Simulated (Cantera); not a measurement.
Cantera with NASA thermochemical tables; ideal gases at 1 bar, condensed phases pure. Values are per mole of reaction as written; species without (g) are pure solids or liquids, kept so even where they would boil at 1 bar.

### Question
Between 300 and 675 K, where is each reaction favourable under standard conditions?
- Fe₂(SO₄)₃ + S = 2 FeSO₄ + 2 SO₂(g)
- O₂(g) + 4 FeSO₄ = 4 SO₃(g) + 2 Fe₂O₃
- 2 Fe₂(SO₄)₃ + S₂(g) = 8 O₃(g) + 4 FeS₂

### Answer
- Fe₂(SO₄)₃ + S = 2 FeSO₄ + 2 SO₂(g): ΔG° is 12 kJ at 300 K and -133 kJ at 675 K; it changes sign between 300 and 500 K. ΔH° is 121 kJ and ΔS° 377 J/K at 675 K.
- O₂(g) + 4 FeSO₄ = 4 SO₃(g) + 2 Fe₂O₃: ΔG° is 328 kJ at 300 K and 140 kJ at 675 K; it stays positive (K < 1). ΔH° is 471 kJ and ΔS° 490 J/K at 675 K.
- 2 Fe₂(SO₄)₃ + S₂(g) = 8 O₃(g) + 4 FeS₂: ΔG° is 5102 kJ at 300 K and 4626 kJ at 675 K; it stays positive (K < 1). ΔH° is 5471 kJ and ΔS° 1252 J/K at 675 K.
